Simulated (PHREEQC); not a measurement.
PHREEQC input (ion-association model, phreeqc.dat):

```
SOLUTION 1
  temp 25
  units mol/kgw
  pH 7 charge
  N(5) 0.014
  S(6) 3.2e-07
  Ca 3.2e-07
END
```

Output:

```
Initial solution 1.

-----------------------------Solution composition------------------------------

	Elements           Molality       Moles

	Ca                3.200e-07   3.200e-07
	N(5)              1.400e-02   1.400e-02
	S(6)              3.200e-07   3.200e-07

----------------------------Description of solution----------------------------

                                       pH  =   1.899      Charge balance
                                       pe  =   4.000
    Specific Conductance (µS/cm,  25°C)  = 5430
                        Density (g/cm³)  =   0.99751
                               Volume (L)  =   1.00338
                        Activity of water  =   1.000
                 Ionic strength (mol/kgw)  =   1.400e-02
                       Mass of water (kg)  =   1.000e+00
                 Total alkalinity (eq/kg)  =  -1.400e-02
                       Temperature (°C)  =  25.00
                  Electrical balance (eq)  =   1.523e-12
 Percent error, 100*(Cat-|An|)/(Cat+|An|)  =   0.00
                               Iterations  =   9
                                  Total H  = 1.110264e+02
                                  Total O  = 5.554822e+01

----------------------------Distribution of species----------------------------

                                               Log       Log       Log    mole V
   Species          Molality    Activity  Molality  Activity     Gamma  cm³/mol

   H+              1.400e-02   1.263e-02    -1.854    -1.899    -0.045      0.00
   OH-             9.052e-13   8.010e-13   -12.043   -12.096    -0.053     -4.01
   H2O             5.551e+01   9.995e-01     1.744    -0.000     0.000     18.07
Ca            3.200e-07
   Ca+2            3.200e-07   2.020e-07    -6.495    -6.695    -0.200    -17.88
   CaSO4           3.847e-12   3.859e-12   -11.415   -11.413     0.001      7.50
   CaHSO4+         3.610e-13   3.204e-13   -12.442   -12.494    -0.052     (0)
   CaOH+           2.989e-18   2.653e-18   -17.524   -17.576    -0.052     (0)
H(0)          2.251e-15
   H2              1.126e-15   1.129e-15   -14.949   -14.947     0.001     28.61
N(5)          1.400e-02
   NO3-            1.400e-02   1.236e-02    -1.854    -1.908    -0.054     29.57
O(0)          0.000e+00
   O2              0.000e+00   0.000e+00   -62.487   -62.486     0.001     30.40
S(6)          3.200e-07
   SO4-2           1.713e-07   1.074e-07    -6.766    -6.969    -0.203     14.84
   HSO4-           1.487e-07   1.319e-07    -6.828    -6.880    -0.052     40.36
   CaSO4           3.847e-12   3.859e-12   -11.415   -11.413     0.001      7.50
   CaHSO4+         3.610e-13   3.204e-13   -12.442   -12.494    -0.052     (0)

------------------------------Saturation indices-------------------------------

  Phase               SI** log IAP   log K(298 K,   1 atm)

  Gypsum           -9.08    -13.66   -4.58  CaSO4:2H2O
  H2(g)           -11.85    -14.95   -3.10  H2
  H2O(g)           -1.50     -0.00    1.50  H2O
  O2(g)           -59.59    -62.49   -2.89  O2

**For a gas, SI = log10(fugacity). Fugacity = pressure * phi / 1 atm.
  For ideal gases, phi = 1.
```

This is a speciation only: nothing precipitates in the calculation. Species that the database lacks are ignored. Rows of some solids may be left out of the saturation table. The pe isn't typed and stays at its default of 4, so the indices of metals, sulfur and redox gases mean little.
